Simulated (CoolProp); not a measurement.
A single-stage vapour-compression cycle with R1123: evaporating at 225.15 K (dew point), condensing at 287.15 K (bubble point), superheat 8 K, subcooling 2 K, compressor efficiency 0.9, no pressure losses. Each further row changes one setting.

Computed with CoolProp (reference Helmholtz-energy equation of state, Akasaka 2020).

| case | cooling COP | pressure ratio | discharge temperature (K) | refrigerating effect (kJ/kg) | volumetric capacity (kJ/m³) |
|---|---|---|---|---|---|
| as stated | 2.33 | 8.36 | 322.5 | 137 | 1170 |
| evaporating temperature 230.15 K | 2.66 | 6.72 | 319.2 | 140 | 1470 |
| condensing temperature 282.15 K | 2.64 | 7.31 | 316.1 | 145 | 1240 |
| subcooling 7 K | 2.46 | 8.36 | 322.5 | 145 | 1240 |
| superheat 18 K | 2.34 | 8.36 | 332.9 | 145 | 1180 |
| compressor efficiency 0.8 | 2.07 | 8.36 | 329.7 | 137 | 1170 |
